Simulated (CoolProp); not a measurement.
A single-stage vapour-compression cycle with the fluid: evaporating at 302.15 K (dew point), condensing at 365.15 K (bubble point), superheat 0 K, subcooling 0 K, compressor efficiency 0.9, no pressure losses. The same conditions are run with several fluids, on thermodynamics alone (safety and materials aside).

Computed with CoolProp (reference Helmholtz-energy equation of state of each fluid (R134a: Tillner-Roth 1994; isohexane: Lemmon 2006; chloromethane (R40): Thol 2014; CF3OCH3 (HFE-143m): Akasaka 2012; isopentane: Lemmon 2006; propyne: Polt 1992)). The equations of Platzer and Polt are older, rougher fits.

Task: Rank R134a, isohexane, chloromethane (R40), CF3OCH3 (HFE-143m), isopentane, propyne by cooling COP, highest first.

Result: chloromethane (R40) (3.20), isohexane (3.00), propyne (2.98), isopentane (2.91), CF3OCH3 (HFE-143m) (2.05), R134a (2.03)

```tsv
fluid	pressure ratio	discharge temperature (K)	refrigerating effect (kJ/kg)	volumetric capacity (kJ/m³)
R134a	4.52	375.1	66.7	2430
isohexane	7.59	365.2	192	224
chloromethane (R40)	4.31	413.2	257	3790
CF3OCH3 (HFE-143m)	4.39	370.4	66.3	2040
isopentane	5.74	365.2	186	590
propyne	4.39	385.1	282	3330
```

The compression ends wet for: isohexane; isopentane.
